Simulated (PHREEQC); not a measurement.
Part of a PHREEQC output (ion-association model, wateq4f.dat) (species under 1e-09 mol/kgw left out):

```
Initial solution 1.

-----------------------------Solution composition------------------------------

	Elements           Molality       Moles

	K                 6.600e-03   6.600e-03
	P                 2.200e-03   2.200e-03

----------------------------Description of solution----------------------------

                                       pH  =  11.245      Charge balance
                                       pe  =   4.000
                        Activity of water  =   1.000
                 Ionic strength (mol/kgw)  =   9.266e-03
                       Mass of water (kg)  =   1.000e+00
                 Total alkalinity (eq/kg)  =   4.400e-03
                       Temperature (°C)  =  25.00
                  Electrical balance (eq)  =  -2.713e-13
 Percent error, 100*(Cat-|An|)/(Cat+|An|)  =  -0.00
                               Iterations  =  11
                                  Total H  = 1.110163e+02
                                  Total O  = 5.551697e+01

----------------------------Distribution of species----------------------------

                                               Log       Log       Log    mole V
   Species          Molality    Activity  Molality  Activity     Gamma  cm³/mol

   OH-             1.950e-03   1.762e-03    -2.710    -2.754    -0.044     (0)
   H2O             5.551e+01   9.998e-01     1.744    -0.000     0.000     18.07
K             6.600e-03
   K+              6.583e-03   5.948e-03    -2.182    -2.226    -0.044     (0)
   KHPO4-          1.671e-05   1.517e-05    -4.777    -4.819    -0.042     (0)
P             2.200e-03
   HPO4-2          1.933e-03   1.308e-03    -2.714    -2.883    -0.170     (0)
   PO4-3           2.499e-04   1.038e-04    -3.602    -3.984    -0.382     (0)
   KHPO4-          1.671e-05   1.517e-05    -4.777    -4.819    -0.042     (0)
   H2PO4-          1.319e-07   1.197e-07    -6.880    -6.922    -0.042     (0)

------------------------------Saturation indices-------------------------------

  Phase               SI** log IAP   log K(298 K,   1 atm)

  H2(g)           -30.49    -33.64   -3.15  H2
  H2O(g)           -1.51     -0.00    1.51  H2O
  O2(g)           -22.21    -25.10   -2.89  O2

**For a gas, SI = log10(fugacity). Fugacity = pressure * phi / 1 atm.
  For ideal gases, phi = 1.
```

Task: What share of the P does its main species hold, and what mean charge does dissolved P carry?

Result: HPO4-2 holds 88 % of the P; over all its species the charge per P is -2.11.

Precipitation was switched off in this run. H3PO4, which wateq4f.dat lacks, is added to it with the constant of phreeqc.dat. Rows of some solids may be left out of the saturation table. The pe isn't typed and stays at its default of 4, so the indices of metals, sulfur and redox gases mean little.
